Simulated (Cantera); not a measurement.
Gas-phase reforming

An isothermal, constant-pressure homogeneous reactor starts with CH₄ : H₂O : H₂ = 1 : 2.9 : 0.08 (molar parts), at 1425 K and 1.40 bar.

Detailed kinetics in Cantera: GRI-Mech 3.0 (53 species, 325 reactions).

```json
[
 {"t (s)": "3.00e-5", "x CH₄": "0.251", "x H₂O": "0.729", "x H₂": "0.0201", "x CH₂O": "1.13e-11", "x H₂O₂": "<1e-12"},
 {"t (s)": "0.000120", "x CH₄": "0.251", "x H₂O": "0.729", "x H₂": "0.0201", "x CH₂O": "6.47e-10", "x H₂O₂": "<1e-12"},
 {"t (s)": "0.000482", "x CH₄": "0.251", "x H₂O": "0.729", "x H₂": "0.0201", "x CH₂O": "1.94e-8", "x H₂O₂": "<1e-12"},
 {"t (s)": "0.00193", "x CH₄": "0.251", "x H₂O": "0.729", "x H₂": "0.0202", "x CH₂O": "1.71e-7", "x H₂O₂": "<1e-12"},
 {"t (s)": "0.00775", "x CH₄": "0.250", "x H₂O": "0.729", "x H₂": "0.0208", "x CH₂O": "1.23e-6", "x H₂O₂": "<1e-12"},
 {"t (s)": "0.0311", "x CH₄": "0.247", "x H₂O": "0.727", "x H₂": "0.0241", "x CH₂O": "3.80e-6", "x H₂O₂": "<1e-12"},
 {"t (s)": "0.124", "x CH₄": "0.232", "x H₂O": "0.719", "x H₂": "0.0407", "x CH₂O": "3.44e-6", "x H₂O₂": "<1e-12"},
 {"t (s)": "0.499", "x CH₄": "0.190", "x H₂O": "0.692", "x H₂": "0.0924", "x CH₂O": "2.33e-6", "x H₂O₂": "<1e-12"},
 {"t (s)": "2.00", "x CH₄": "0.116", "x H₂O": "0.637", "x H₂": "0.189", "x CH₂O": "1.17e-6", "x H₂O₂": "<1e-12"}
]
```
x: mole fraction; the columns are a selection and need not sum to one.

Equilibrium at this temperature and pressure: CH₄ 1.69e-6, H₂O 0.286, H₂ 0.546, CH₂O 4.67e-8, H₂O₂ <1e-12 (gas phase only).
